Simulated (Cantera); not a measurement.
A closed system holds: 1 mol SiC, 0.058 mol CO2, 620 mol N2, held at 1298 K and 0.00133 bar.

Method: chemical equilibrium by Gibbs-energy minimisation in Cantera with the NASA 1993 tables (ideal gas, pure condensed phases). Candidate condensed phases: C, Si, SiC, SiO2, Si2N2O, Si3N4; 34 gas species. N2 is the only nitrogen source here; it is nearly inert below about 1500 K, so the nitride shown seldom forms there in practice. Mutual solubility and eutectic melting of coexisting phases are not modelled. Rates play no part.

Base state: N2 1.000, CO 0.000156 (mole fractions); condensed: SiC(s) + Si2N2O(s).

Question: What changes in the equilibrium state with this change: pressure from 0.00133 bar to 0.100 bar?

Answer: 
| species | before | after |
|---|---|---|
| N2 | 1.000 | 1.000 |
| CO | 0.000156 | 6.92e-6 |
| SiC(s), mol | 0.961 | 0 |
| Si2N2O(s), mol | 0.0193 | 0.112 |
| C(graphite), mol | 0 | 1.05 |
| Si3N4(s), mol | 0 | 0.259 |
